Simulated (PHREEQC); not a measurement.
Consider water at 20 °C with 0.01 mol/kgw H3AsO3, 0.021 mol/kgw H2SO4 and 0.29 mol/kgw ZnSO4. It is in equilibrium with CO2 at log p = -3.4 (atm). Otherwise closed; pH follows from the charge balance.

Model: ion-association model, wateq4f.dat, run in PHREEQC.

The ionic strength comes out as 0.552 mol/kgw. What activity coefficients do SO4-2, Zn+2, Zn(SO4)2-2, HSO4-, H4AsO3+ get?

SO4-2 0.20, Zn+2 0.24, Zn(SO4)2-2 0.30, HSO4- 0.66, H4AsO3+ 0.74.

No solid was allowed to form. Species that the database lacks are ignored.
